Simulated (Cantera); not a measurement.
Input: 1 mol C2H6, 0.0092 mol O2, 2.5 mol N2, held at 898.15 K and 10000 Pa.

Method: chemical equilibrium by Gibbs-energy minimisation in Cantera with the NASA 1993 tables (ideal gas, pure condensed phases). Candidate condensed phases: C, C6H6, C7H8, C8H18, H2O; 136 gas species. Rates play no part.

Base state: H2 0.530, N2 0.457, CH4 0.00899, CO 0.00296, H2O 0.000396, NH3 3.21e-5 (mole fractions); condensed: C(graphite).

Problem. What changes in the equilibrium state with this change: C2H6 replaced by CH3OH?

Solution. 
```json
[
 {"species": "N2", "before": "0.457", "after": "0.467"},
 {"species": "H2", "before": "0.530", "after": "0.352"},
 {"species": "CO", "before": "0.00296", "after": "0.150"},
 {"species": "CO2", "before": "5.13e-6", "after": "0.0132"},
 {"species": "H2O", "before": "0.000396", "after": "0.0133"},
 {"species": "CH4", "before": "0.00899", "after": "0.00397"},
 {"species": "NH3", "before": "3.21e-5", "after": "1.76e-5"},
 {"species": "C(graphite), mol", "before": "1.93", "after": "0.103"}
]
```

Problem. What changes in the equilibrium state with this change: O2 from 0.0092 to 0.013 mol?

Solution. 
| species | before | after |
|---|---|---|
| H2 | 0.530 | 0.530 |
| N2 | 0.457 | 0.457 |
| CH4 | 0.00899 | 0.00897 |
| CO | 0.00296 | 0.00417 |
| CO2 | 5.13e-6 | 1.02e-5 |
| H2O | 0.000396 | 0.000557 |
| C(graphite), mol | 1.93 | 1.93 |
